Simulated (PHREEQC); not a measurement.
Part of a PHREEQC output (ion-association model, wateq4f.dat) (species under 1e-09 mol/kgw left out):

```
Initial solution 1.

-----------------------------Solution composition------------------------------

	Elements           Molality       Moles

	S(6)              1.000e-04   1.000e-04
	Si                2.800e-06   2.800e-06

----------------------------Description of solution----------------------------

                                       pH  =   3.711      Charge balance
                                       pe  =   4.000
                        Activity of water  =   1.000
                 Ionic strength (mol/kgw)  =   2.965e-04
                       Mass of water (kg)  =   1.000e+00
                 Total alkalinity (eq/kg)  =  -2.000e-04
                       Temperature (°C)  =  25.00
                  Electrical balance (eq)  =   1.952e-18
 Percent error, 100*(Cat-|An|)/(Cat+|An|)  =   0.00
                               Iterations  =   8
                                  Total H  = 1.110126e+02
                                  Total O  = 5.550663e+01

----------------------------Distribution of species----------------------------

                                               Log       Log       Log    mole V
   Species          Molality    Activity  Molality  Activity     Gamma  cm³/mol

   H+              1.982e-04   1.945e-04    -3.703    -3.711    -0.008      0.00
   H2O             5.551e+01   1.000e+00     1.744    -0.000     0.000     18.07
S(6)          1.000e-04
   SO4-2           9.825e-05   9.081e-05    -4.008    -4.042    -0.034     (0)
   HSO4-           1.751e-06   1.717e-06    -5.757    -5.765    -0.009     (0)
Si            2.800e-06
   H4SiO4          2.800e-06   2.800e-06    -5.553    -5.553     0.000     (0)

------------------------------Saturation indices-------------------------------

  Phase               SI** log IAP   log K(298 K,   1 atm)

  Chalcedony       -2.00     -5.55   -3.55  SiO2
  Cristobalite     -1.97     -5.55   -3.59  SiO2
  H2(g)           -15.42    -18.57   -3.15  H2
  H2O(g)           -1.51     -0.00    1.51  H2O
  O2(g)           -52.34    -55.24   -2.89  O2
  Quartz           -1.57     -5.55   -3.98  SiO2
  Silicagel        -2.53     -5.55   -3.02  SiO2
  SiO2(a)          -2.84     -5.55   -2.71  SiO2

**For a gas, SI = log10(fugacity). Fugacity = pressure * phi / 1 atm.
  For ideal gases, phi = 1.
```

**Question.** What share of the S does its main species hold, and what mean charge does dissolved S carry?

**Answer.** SO4-2 holds 98 % of the S; over all its species the charge per S is -1.98.

Precipitation was switched off in this run. Rows of some solids may be left out of the saturation table. The pe isn't typed and stays at its default of 4, so the indices of metals, sulfur and redox gases mean little.
